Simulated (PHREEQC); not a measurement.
Part of a PHREEQC output (ion-association model, wateq4f.dat) (species under 1e-09 mol/kgw left out):

```
Initial solution 1.

-----------------------------Solution composition------------------------------

	Elements           Molality       Moles

	Cl                2.920e-02   2.920e-02
	Zn                2.100e-03   2.100e-03

----------------------------Description of solution----------------------------

                                       pH  =   1.661      Charge balance
                                       pe  =   4.000
                        Activity of water  =   0.999
                 Ionic strength (mol/kgw)  =   3.112e-02
                       Mass of water (kg)  =   1.000e+00
                 Total alkalinity (eq/kg)  =  -2.500e-02
                       Temperature (°C)  =  25.00
                  Electrical balance (eq)  =   2.214e-18
 Percent error, 100*(Cat-|An|)/(Cat+|An|)  =   0.00
                               Iterations  =   9
                                  Total H  = 1.110374e+02
                                  Total O  = 5.550622e+01

----------------------------Distribution of species----------------------------

                                               Log       Log       Log    mole V
   Species          Molality    Activity  Molality  Activity     Gamma  cm³/mol

   H+              2.500e-02   2.182e-02    -1.602    -1.661    -0.059      0.00
   H2O             5.551e+01   9.990e-01     1.744    -0.000     0.000     18.07
Cl            2.920e-02
   Cl-             2.911e-02   2.453e-02    -1.536    -1.610    -0.074     (0)
   ZnCl+           8.503e-05   7.187e-05    -4.070    -4.143    -0.073     (0)
   ZnCl2           1.833e-06   1.846e-06    -5.737    -5.734     0.003     (0)
   ZnCl3-          6.012e-08   5.081e-08    -7.221    -7.294    -0.073     (0)
   ZnCl4-2         1.188e-09   6.247e-10    -8.925    -9.204    -0.279     (0)
Zn            2.100e-03
   Zn+2            2.013e-03   1.088e-03    -2.696    -2.963    -0.267     (0)
   ZnCl+           8.503e-05   7.187e-05    -4.070    -4.143    -0.073     (0)
   ZnCl2           1.833e-06   1.846e-06    -5.737    -5.734     0.003     (0)
   ZnCl3-          6.012e-08   5.081e-08    -7.221    -7.294    -0.073     (0)
   ZnCl4-2         1.188e-09   6.247e-10    -8.925    -9.204    -0.279     (0)

------------------------------Saturation indices-------------------------------

  Phase               SI** log IAP   log K(298 K,   1 atm)

  H2(g)           -11.32    -14.47   -3.15  H2
  H2O(g)           -1.51     -0.00    1.51  H2O
  O2(g)           -60.54    -63.44   -2.89  O2
  Zincite(c)      -10.78      0.36   11.14  ZnO
  Zn(OH)2-a       -12.09      0.36   12.45  Zn(OH)2
  Zn(OH)2-b       -11.39      0.36   11.75  Zn(OH)2
  Zn(OH)2-c       -11.84      0.36   12.20  Zn(OH)2
  Zn(OH)2-e       -11.14      0.36   11.50  Zn(OH)2
  Zn(OH)2-g       -11.35      0.36   11.71  Zn(OH)2
  Zn2(OH)3Cl      -17.75     -2.55   15.20  Zn2(OH)3Cl
  Zn5(OH)8Cl2     -43.25     -4.75   38.50  Zn5(OH)8Cl2
  ZnCl2           -13.21     -6.18    7.03  ZnCl2
  ZnMetal         -36.72    -10.96   25.76  Zn
  ZnO(a)          -10.95      0.36   11.31  ZnO

**For a gas, SI = log10(fugacity). Fugacity = pressure * phi / 1 atm.
  For ideal gases, phi = 1.
```

What share of the Zn does its main species hold, and what mean charge does dissolved Zn carry?

Zn+2 holds 96 % of the Zn; over all its species the charge per Zn is 1.96.

No solid was allowed to form. Rows of some solids may be left out of the saturation table. The pe isn't typed and stays at its default of 4, so the indices of metals, sulfur and redox gases mean little.
